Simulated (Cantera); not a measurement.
A perfectly stirred reactor is fed with 0.249 % CH₂O, 4.02 % O₂, 95.7 % N₂, equivalence ratio 0.062, at 0.780 atm; it is held at 1025 K, and followed from long to short residence time.

Detailed kinetics in Cantera: GRI-Mech 3.0 (53 species, 325 reactions).

One state of this run: x CH₂O = 0.000275; x O₂ = 0.0389; x CH₄ = <1e-12; x H₂O₂ = 2.98e-5; x CO₂ = 0.000278. x: mole fraction; the columns are a selection and need not sum to one.

Task: Which value of τ (s) does it belong to?
(A) 0.82
(B) 0.19
(C) 0.39
(D) 0.020

Result: B, 0.19
